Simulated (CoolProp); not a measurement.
A single-stage vapour-compression cycle with the fluid: evaporating at 313.15 K (dew point), condensing at 343.15 K (bubble point), superheat 2 K, subcooling 5 K, compressor efficiency 0.7, no pressure losses. The same conditions are run with several fluids, on thermodynamics alone (safety and materials aside).

Computed with CoolProp (reference Helmholtz-energy equation of state of each fluid (R236FA: Pan 2012; acetone: Lemmon 2006; hexamethyldisiloxane (MM): Thol 2016; R21: Platzer 1990; CH2F2 (R32): Tillner-Roth 1997; n-butane: Bücker 2006)). The equations of Platzer and Polt are older, rougher fits.

Question: Rank R236FA, acetone, hexamethyldisiloxane (MM), R21, CH2F2 (R32), n-butane by cooling COP, highest first.

Answer: acetone (6.90), R21 (6.75), hexamethyldisiloxane (MM) (6.53), n-butane (6.48), R236FA (6.21), CH2F2 (R32) (5.25)

```csv
fluid,pressure ratio,discharge temperature (K),refrigerating effect (kJ/kg),volumetric capacity (kJ/m³)
R236FA,2.25,343.8,105,3060
acetone,2.82,365.5,466,606
hexamethyldisiloxane (MM),3.33,343.1,176,126
R21,2.28,366.6,195,2440
CH2F2 (R32),1.97,369.5,184,13100
n-butane,2.14,346.0,284,2650
```

The compression ends wet for: hexamethyldisiloxane (MM).
